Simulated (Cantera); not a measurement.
A perfectly stirred reactor is fed with 0.925 % C₂H₆, 0.659 % O₂, 98.4 % N₂, at 1700000 Pa; it is held at 1500 K, and followed from long to short residence time.

Computed with Cantera and GRI-Mech 3.0 (53 species, 325 reactions). GRI-Mech 3.0 stops at C3 and has no aromatics, soot or wall deposition, so with more carbon than oxygen in the feed, carbon stays in small species such as C2H2 where larger ones or solid carbon would form. The pressure lies above the range GRI-Mech 3.0 was tuned for (to about 10 atm).

Predict: x(C₂H₆) at τ = 6.80 s; x(O₂) at τ = 6.80 s; x(CH₂CO) at τ = 6.80 s; x(C₂H₂) at τ = 6.80 s; x(H₂) at τ = 6.80 s; x(C₂H₆) at τ = 41.0 ms; x(O₂) at τ = 41.0 ms; x(CH₂CO) at τ = 41.0 ms; x(C₂H₂) at τ = 41.0 ms; x(H₂) at τ = 41.0 ms.


- x(C₂H₆) at τ = 6.80 s = 2.21e-6
- x(O₂) at τ = 6.80 s = 9.90e-6
- x(CH₂CO) at τ = 6.80 s = 7.00e-7
- x(C₂H₂) at τ = 6.80 s = 0.00369
- x(H₂) at τ = 6.80 s = 0.0133
- x(C₂H₆) at τ = 41.0 ms = 7.59e-5
- x(O₂) at τ = 41.0 ms = 0.000365
- x(CH₂CO) at τ = 41.0 ms = 3.42e-5
- x(C₂H₂) at τ = 41.0 ms = 0.00363
- x(H₂) at τ = 41.0 ms = 0.0105
